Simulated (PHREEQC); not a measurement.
PHREEQC input (ion-association model, wateq4f.dat):

```
SOLUTION 1
  temp 25
  units mmol/kgw
  pH 7 charge
  S(-2) 1.5
  N(-3) 1.5
  Cl 38
  Mn(2) 19
END
```

Output:

```
Initial solution 1.

-----------------------------Solution composition------------------------------

	Elements           Molality       Moles

	Cl                3.800e-02   3.800e-02
	Mn(2)             1.900e-02   1.900e-02
	N(-3)             1.500e-03   1.500e-03
	S(-2)             1.500e-03   1.500e-03

----------------------------Description of solution----------------------------

                                       pH  =   8.008      Charge balance
                                       pe  =   4.000
                        Activity of water  =   0.999
                 Ionic strength (mol/kgw)  =   5.589e-02
                       Mass of water (kg)  =   1.000e+00
                 Total alkalinity (eq/kg)  =   1.500e-03
                       Temperature (°C)  =  25.00
                  Electrical balance (eq)  =   1.636e-15
 Percent error, 100*(Cat-|An|)/(Cat+|An|)  =   0.00
                               Iterations  =   5
                                  Total H  = 1.110200e+02
                                  Total O  = 5.550624e+01

----------------------------Distribution of species----------------------------

                                               Log       Log       Log    mole V
   Species          Molality    Activity  Molality  Activity     Gamma  cm³/mol

   OH-             1.268e-06   1.019e-06    -5.897    -5.992    -0.095     (0)
   H+              1.156e-08   9.813e-09    -7.937    -8.008    -0.071      0.00
   H2O             5.551e+01   9.990e-01     1.744    -0.000     0.000     18.07
Cl            3.800e-02
   Cl-             3.675e-02   2.960e-02    -1.435    -1.529    -0.094     (0)
   MnCl+           1.225e-03   1.003e-03    -2.912    -2.999    -0.087     (0)
   MnCl2           1.279e-05   1.295e-05    -4.893    -4.888     0.006     (0)
   MnCl3-          1.290e-07   1.056e-07    -6.889    -6.976    -0.087     (0)
H(0)          1.346e-27
   H2              6.731e-28   6.818e-28   -27.172   -27.166     0.006     (0)
Mn(2)         1.900e-02
   Mn+2            1.774e-02   8.315e-03    -1.751    -2.080    -0.329     (0)
   MnCl+           1.225e-03   1.003e-03    -2.912    -2.999    -0.087     (0)
   MnOH+           2.657e-05   2.176e-05    -4.576    -4.662    -0.087     (0)
   MnCl2           1.279e-05   1.295e-05    -4.893    -4.888     0.006     (0)
   MnCl3-          1.290e-07   1.056e-07    -6.889    -6.976    -0.087     (0)
   Mn(OH)3-        1.698e-13   1.390e-13   -12.770   -12.857    -0.087     (0)
N(-3)         1.500e-03
   NH4+            1.432e-03   1.167e-03    -2.844    -2.933    -0.089     (0)
   NH3             6.777e-05   6.777e-05    -4.169    -4.169     0.000     (0)
O(0)          1.767e-38
   O2              8.836e-39   8.951e-39   -38.054   -38.048     0.006     (0)
S(-2)         1.500e-03
   HS-             1.404e-03   1.129e-03    -2.853    -2.947    -0.095     (0)
   H2S             9.563e-05   9.686e-05    -4.019    -4.014     0.006     (0)
   S-2             3.092e-08   1.389e-08    -7.510    -7.857    -0.347     (0)

------------------------------Saturation indices-------------------------------

  Phase               SI** log IAP   log K(298 K,   1 atm)

  Birnessite       -5.65     37.95   43.60  MnO2
  H2(g)           -24.02    -27.17   -3.15  H2
  H2O(g)           -1.51     -0.00    1.51  H2O
  H2S(g)           -3.02     -4.01   -1.00  H2S
  Hausmannite       4.79     65.82   61.03  Mn3O4
  Manganite         0.60     25.94   25.34  MnOOH
  MnCl2:4H2O       -7.85     -5.14    2.71  MnCl2:4H2O
  MnS(Green)       -0.82      2.98    3.80  MnS
  NH3(g)           -5.94     -4.17    1.77  NH3
  Nsutite          -4.61     37.95   42.56  MnO2
  O2(g)           -35.16    -38.05   -2.89  O2
  Pyrochroite      -1.26     13.94   15.20  Mn(OH)2
  Pyrolusite       -3.43     37.95   41.38  MnO2
  Sulfur           15.17      0.14  -15.03  S

**For a gas, SI = log10(fugacity). Fugacity = pressure * phi / 1 atm.
  For ideal gases, phi = 1.
```

No solid was allowed to form. The polysulfide entries of wateq4f.dat were taken out for this run. Rows of some solids may be left out of the saturation table. The pe isn't typed and stays at its default of 4, so the indices of metals, sulfur and redox gases mean little.
